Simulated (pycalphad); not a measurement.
Source of the numbers: pycalphad with the COST 507 light-alloy database (1999); pressure 1 atm. These are 1990s assessments: newer ones move some temperatures and phases. Phase fractions are per mole of atoms.

Problem. Give the equilibrium state of Mg-1.533Si-1.243Cu (wt.%) at 450 K.

Solution. 
```
T = 450.00 K, P = 101325 Pa, N = 1 mol of atoms
G = -16425 J/mol, H = 2891 J/mol, S = 42.92 J/(mol K)  (SER reference)
chemical potentials (J/mol): Mg -15553, Si -70589, Cu -43532
phase             fraction      x(Mg)      x(Si)      x(Cu)
HCP_A3              0.9454     1.0000   1.07e-11   1.74e-06
MG2SI               0.0402     0.6667     0.3333       none
CUMG2               0.0144     0.6667       none     0.3333
```

Problem. Give the equilibrium state of Mg-1.533Si-1.243Cu (wt.%) at 770 K.

Solution. hcp, fraction 0.932, with <0.01 Si, 0.11 Cu wt.%; MG2SI, fraction 0.039, with 36.6 Si, no Cu wt.%; liquid, fraction 0.029, with 1.4 Si, 31.5 Cu wt.%.

Database names, with the compositions (at.%) that they take in these runs: MG2SI: Mg 67 Si 33; CUMG2: Mg 67 Cu 33. HCP_A3 is hcp. An entry "none" or "no" means that the model of the phase leaves that element out.
